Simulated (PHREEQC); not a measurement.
PHREEQC input (ion-association model, phreeqc.dat):

```
SOLUTION 1
  temp 25
  units mmol/kgw
  pH 7 charge
  C(4) 0.3
  K 0.3
  N(-3) 0.019
END
```

Output (species under 1e-08 mol/kgw left out):

```
Initial solution 1.

-----------------------------Solution composition------------------------------

	Elements           Molality       Moles

	C(4)              3.000e-04   3.000e-04
	K                 3.000e-04   3.000e-04
	N(-3)             1.900e-05   1.900e-05

----------------------------Description of solution----------------------------

                                       pH  =   8.787      Charge balance
                                       pe  =   4.000
    Specific Conductance (µS/cm,  25°C)  = 37
                        Density (g/cm³)  =   0.99706
                               Volume (L)  =   1.00298
                        Activity of water  =   1.000
                 Ionic strength (mol/kgw)  =   3.230e-04
                       Mass of water (kg)  =   1.000e+00
                 Total alkalinity (eq/kg)  =   3.190e-04
                       Total CO2 (mol/kg)  =   3.000e-04
                       Temperature (°C)  =  25.00
                  Electrical balance (eq)  =  -1.031e-15
 Percent error, 100*(Cat-|An|)/(Cat+|An|)  =  -0.00
                               Iterations  =   6
                                  Total H  = 1.110128e+02
                                  Total O  = 5.550712e+01

----------------------------Distribution of species----------------------------

                                               Log       Log       Log    mole V
   Species          Molality    Activity  Molality  Activity     Gamma  cm³/mol

   OH-             6.334e-06   6.204e-06    -5.198    -5.207    -0.009     -4.12
   H2O             5.551e+01   1.000e+00     1.744    -0.000     0.000     18.07
C(4)          3.000e-04
   HCO3-           2.901e-04   2.842e-04    -3.537    -3.546    -0.009     24.67
   CO3-2           8.867e-06   8.170e-06    -5.052    -5.088    -0.036     -5.32
   CO2             1.042e-06   1.042e-06    -5.982    -5.982     0.000     34.43
K             3.000e-04
   K+              3.000e-04   2.939e-04    -3.523    -3.532    -0.009      9.00
N(-3)         1.900e-05
   NH4+            1.416e-05   1.387e-05    -4.849    -4.858    -0.009     17.95
   NH3             4.843e-06   4.844e-06    -5.315    -5.315     0.000     24.42

------------------------------Saturation indices-------------------------------

  Phase               SI** log IAP   log K(298 K,   1 atm)

  CO2(g)           -4.51     -5.98   -1.47  CO2
  H2(g)           -25.62    -28.72   -3.10  H2
  H2O(g)           -1.50     -0.00    1.50  H2O
  NH3(g)           -7.11     -5.31    1.80  NH3
  O2(g)           -32.04    -34.93   -2.89  O2

**For a gas, SI = log10(fugacity). Fugacity = pressure * phi / 1 atm.
  For ideal gases, phi = 1.
```

Precipitation was switched off in this run. Rows of some solids may be left out of the saturation table. The pe isn't typed and stays at its default of 4, so the indices of metals, sulfur and redox gases mean little.
